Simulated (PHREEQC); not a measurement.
Part of a PHREEQC output (ion-association model, wateq4f.dat) (species under 1e-09 mol/kgw left out):

```
Initial solution 1.

-----------------------------Solution composition------------------------------

	Elements           Molality       Moles

	N(-3)             1.660e-01   1.660e-01
	S(6)              8.300e-02   8.300e-02

----------------------------Description of solution----------------------------

                                       pH  =   5.382      Charge balance
                                       pe  =   4.000
                        Activity of water  =   0.996
                 Ionic strength (mol/kgw)  =   1.915e-01
                       Mass of water (kg)  =   1.000e+00
                 Total alkalinity (eq/kg)  =   1.377e-16
                       Temperature (°C)  =  25.00
                  Electrical balance (eq)  =  -1.110e-15
 Percent error, 100*(Cat-|An|)/(Cat+|An|)  =  -0.00
                               Iterations  =   6
                                  Total H  = 1.116764e+02
                                  Total O  = 5.583822e+01

----------------------------Distribution of species----------------------------

                                               Log       Log       Log    mole V
   Species          Molality    Activity  Molality  Activity     Gamma  cm³/mol

   H+              5.197e-06   4.154e-06    -5.284    -5.382    -0.097      0.00
   OH-             3.379e-09   2.401e-09    -8.471    -8.620    -0.148     (0)
   H2O             5.551e+01   9.963e-01     1.744    -0.002     0.000     18.07
N(-3)         1.660e-01
   NH4+            1.372e-01   1.027e-01    -0.863    -0.988    -0.126     (0)
   NH4SO4-         2.875e-02   2.132e-02    -1.541    -1.671    -0.130     (0)
   NH3             1.409e-05   1.409e-05    -4.851    -4.851     0.000     (0)
S(6)          8.300e-02
   SO4-2           5.424e-02   1.612e-02    -1.266    -1.793    -0.527     (0)
   NH4SO4-         2.875e-02   2.132e-02    -1.541    -1.671    -0.130     (0)
   HSO4-           8.893e-06   6.509e-06    -5.051    -5.186    -0.136     (0)

------------------------------Saturation indices-------------------------------

  Phase               SI** log IAP   log K(298 K,   1 atm)

  H2(g)           -18.76    -21.91   -3.15  H2
  H2O(g)           -1.51     -0.00    1.51  H2O
  NH3(g)           -6.62     -4.85    1.77  NH3
  O2(g)           -45.66    -48.56   -2.89  O2

**For a gas, SI = log10(fugacity). Fugacity = pressure * phi / 1 atm.
  For ideal gases, phi = 1.
```

### Question
What share of the S does its main species hold, and what mean charge does dissolved S carry?

### Answer
SO4-2 holds 65 % of the S; over all its species the charge per S is -1.65.

No solid was allowed to form. Rows of some solids may be left out of the saturation table. The pe isn't typed and stays at its default of 4, so the indices of metals, sulfur and redox gases mean little.
